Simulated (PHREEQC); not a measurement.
PHREEQC input (ion-association model, wateq4f.dat):

```
SOLUTION 1
  temp 17
  units mol/kgw
  pH 7 charge
  S(6) 0.0086
  Cu(2) 0.0042
  Cl 0.198
  Fe(3) 0.066
END
```

Output (species under 1e-10 mol/kgw left out):

```
Initial solution 1.

-----------------------------Solution composition------------------------------

	Elements           Molality       Moles

	Cl                1.980e-01   1.980e-01
	Cu(2)             4.200e-03   4.200e-03
	Fe(3)             6.600e-02   6.600e-02
	S(6)              8.600e-03   8.600e-03

----------------------------Description of solution----------------------------

                                       pH  =   1.880      Charge balance
                                       pe  =   4.000
                        Activity of water  =   0.996
                 Ionic strength (mol/kgw)  =   2.768e-01
                       Mass of water (kg)  =   1.000e+00
                 Total alkalinity (eq/kg)  =  -1.408e-01
                       Temperature (°C)  =  17.00
                  Electrical balance (eq)  =  -9.335e-13
 Percent error, 100*(Cat-|An|)/(Cat+|An|)  =  -0.00
                               Iterations  =  26
                                  Total H  = 1.110389e+02
                                  Total O  = 5.554947e+01

----------------------------Distribution of species----------------------------

                                               Log       Log       Log    mole V
   Species          Molality    Activity  Molality  Activity     Gamma  cm³/mol

   H+              1.673e-02   1.317e-02    -1.776    -1.880    -0.104      0.00
   H2O             5.551e+01   9.958e-01     1.744    -0.002     0.000     18.04
Cl            1.980e-01
   Cl-             1.628e-01   1.123e-01    -0.788    -0.949    -0.161     (0)
   FeCl+2          2.353e-02   6.345e-03    -1.628    -2.198    -0.569     (0)
   FeCl2+          5.596e-03   4.132e-03    -2.252    -2.384    -0.132     (0)
   CuCl+           3.330e-04   2.321e-04    -3.478    -3.634    -0.157     (0)
   FeCl3           4.355e-05   4.642e-05    -4.361    -4.333     0.028     (0)
   CuCl2           1.202e-05   1.281e-05    -4.920    -4.892     0.028     (0)
   CuCl3-          6.334e-09   4.415e-09    -8.198    -8.355    -0.157     (0)
Cu(2)         4.200e-03
   Cu+2            3.809e-03   1.148e-03    -2.419    -2.940    -0.521     (0)
   CuCl+           3.330e-04   2.321e-04    -3.478    -3.634    -0.157     (0)
   CuSO4           4.550e-05   4.850e-05    -4.342    -4.314     0.028     (0)
   CuCl2           1.202e-05   1.281e-05    -4.920    -4.892     0.028     (0)
   CuCl3-          6.334e-09   4.415e-09    -8.198    -8.355    -0.157     (0)
   CuOH+           1.245e-09   8.678e-10    -8.905    -9.062    -0.157     (0)
Fe(3)         6.600e-02
   FeCl+2          2.353e-02   6.345e-03    -1.628    -2.198    -0.569     (0)
   Fe+3            2.088e-02   2.427e-03    -1.680    -2.615    -0.935     (0)
   FeSO4+          6.742e-03   4.858e-03    -2.171    -2.314    -0.142     (0)
   FeCl2+          5.596e-03   4.132e-03    -2.252    -2.384    -0.132     (0)
   FeOH+2          2.707e-03   7.301e-04    -2.567    -3.137    -0.569     (0)
   Fe2(OH)2+4      2.580e-03   2.015e-05    -2.588    -4.696    -2.107     (0)
   FeHSO4+2        5.842e-04   1.737e-04    -3.233    -3.760    -0.527     (0)
   Fe3(OH)4+5      2.360e-04   1.203e-07    -3.627    -6.920    -3.293     (0)
   FeCl3           4.355e-05   4.642e-05    -4.361    -4.333     0.028     (0)
   Fe(SO4)2-       3.053e-05   2.254e-05    -4.515    -4.647    -0.132     (0)
   Fe(OH)2+        1.835e-05   1.338e-05    -4.736    -4.874    -0.137     (0)
S(6)          8.600e-03
   FeSO4+          6.742e-03   4.858e-03    -2.171    -2.314    -0.142     (0)
   SO4-2           8.332e-04   2.190e-04    -3.079    -3.660    -0.580     (0)
   FeHSO4+2        5.842e-04   1.737e-04    -3.233    -3.760    -0.527     (0)
   HSO4-           3.341e-04   2.370e-04    -3.476    -3.625    -0.149     (0)
   CuSO4           4.550e-05   4.850e-05    -4.342    -4.314     0.028     (0)
   Fe(SO4)2-       3.053e-05   2.254e-05    -4.515    -4.647    -0.132     (0)

------------------------------Saturation indices-------------------------------

  Phase               SI** log IAP   log K(290 K,   1 atm)

  Antlerite       -13.26     -4.97    8.29  Cu3(OH)4SO4
  Atacamite        -8.91     -1.19    7.72  Cu2(OH)3Cl
  Brochantite     -19.49     -4.15   15.34  Cu4(OH)6SO4
  Chalcanthite     -3.94     -6.61   -2.67  CuSO4:5H2O
  Cu(OH)2          -8.13      0.82    8.95  Cu(OH)2
  CuOCuSO4        -18.03     -5.78   12.25  CuO:CuSO4
  CuSO4            -9.98     -6.60    3.38  CuSO4
  Fe(OH)2.7Cl.3     5.21      2.17   -3.04  Fe(OH)2.7Cl0.3
  Fe(OH)3(a)       -1.87      3.02    4.89  Fe(OH)3
  Goethite          3.73      3.02   -0.71  FeOOH
  H2(g)           -11.76    -14.88   -3.11  H2
  H2O(g)           -1.72     -0.00    1.72  H2O
  Hematite          9.43      6.05   -3.38  Fe2O3
  JarositeH        -1.50     -5.78   -4.28  (H3O)Fe3(SO4)2(OH)6
  Langite         -21.74     -4.15   17.59  Cu4(OH)6SO4:H2O
  Maghemite        -0.34      6.05    6.39  Fe2O3
  Melanothallite   -8.82     -4.84    3.98  CuCl2
  O2(g)           -62.46    -65.29   -2.83  O2
  Tenorite         -7.11      0.82    7.93  CuO

**For a gas, SI = log10(fugacity). Fugacity = pressure * phi / 1 atm.
  For ideal gases, phi = 1.
```

No solid was allowed to form. The solution is supersaturated, for example in Hematite (slow to form), Goethite (slow to form), so a real one may precipitate; this is no full list. Species that the database lacks are ignored. Rows of some solids may be left out of the saturation table. The pe isn't typed and stays at its default of 4, so the indices of metals, sulfur and redox gases mean little. Solids whose constants lack an enthalpy keep their 25 °C log K in the table.
